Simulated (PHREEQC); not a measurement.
PHREEQC input (ion-association model, phreeqc.dat):

```
SOLUTION 1
  temp 25
  units mol/kgw
  pH 7 charge
  Cl 0.07133
  Cu(2) 0.0031
  Na 0.065
END
```

Output (species under 1e-08 mol/kgw left out):

```
Initial solution 1.

-----------------------------Solution composition------------------------------

	Elements           Molality       Moles

	Cl                7.133e-02   7.133e-02
	Cu(2)             3.100e-03   3.100e-03
	Na                6.500e-02   6.500e-02

----------------------------Description of solution----------------------------

                                       pH  =   3.962      Charge balance
                                       pe  =   4.000
    Specific Conductance (µS/cm,  25°C)  = 7636
                        Density (g/cm³)  =   1.00010
                               Volume (L)  =   1.00412
                        Activity of water  =   0.998
                 Ionic strength (mol/kgw)  =   7.394e-02
                       Mass of water (kg)  =   1.000e+00
                 Total alkalinity (eq/kg)  =  -1.300e-04
                       Temperature (°C)  =  25.00
                  Electrical balance (eq)  =   1.691e-12
 Percent error, 100*(Cat-|An|)/(Cat+|An|)  =   0.00
                               Iterations  =   9
                                  Total H  = 1.110126e+02
                                  Total O  = 5.550622e+01

----------------------------Distribution of species----------------------------

                                               Log       Log       Log    mole V
   Species          Molality    Activity  Molality  Activity     Gamma  cm³/mol

   H+              1.302e-04   1.091e-04    -3.885    -3.962    -0.077      0.00
   H2O             5.551e+01   9.976e-01     1.744    -0.001     0.000     18.07
Cl            7.133e-02
   Cl-             7.108e-02   5.601e-02    -1.148    -1.252    -0.103     18.30
   CuCl+           2.373e-04   1.875e-04    -3.625    -3.727    -0.102      0.89
   CuCl2           5.545e-06   5.640e-06    -5.256    -5.249     0.007     31.02
Cu(2)         3.100e-03
   Cu+2            2.857e-03   1.244e-03    -2.544    -2.905    -0.361    -26.03
   CuCl+           2.373e-04   1.875e-04    -3.625    -3.727    -0.102      0.89
   CuCl2           5.545e-06   5.640e-06    -5.256    -5.249     0.007     31.02
   CuOH+           1.440e-07   1.138e-07    -6.842    -6.944    -0.102     (0)
   Cu2(OH)2+2      1.393e-08   5.665e-09    -7.856    -8.247    -0.391     (0)
Na            6.500e-02
   Na+             6.500e-02   5.216e-02    -1.187    -1.283    -0.096     -1.15

------------------------------Saturation indices-------------------------------

  Phase               SI** log IAP   log K(298 K,   1 atm)

  H2(g)           -15.97    -19.07   -3.10  H2
  H2O(g)           -1.50     -0.00    1.50  H2O
  Halite           -4.10     -2.53    1.57  NaCl
  O2(g)           -51.34    -54.23   -2.89  O2

**For a gas, SI = log10(fugacity). Fugacity = pressure * phi / 1 atm.
  For ideal gases, phi = 1.
```

Precipitation was switched off in this run. Rows of some solids may be left out of the saturation table. The pe isn't typed and stays at its default of 4, so the indices of metals, sulfur and redox gases mean little.
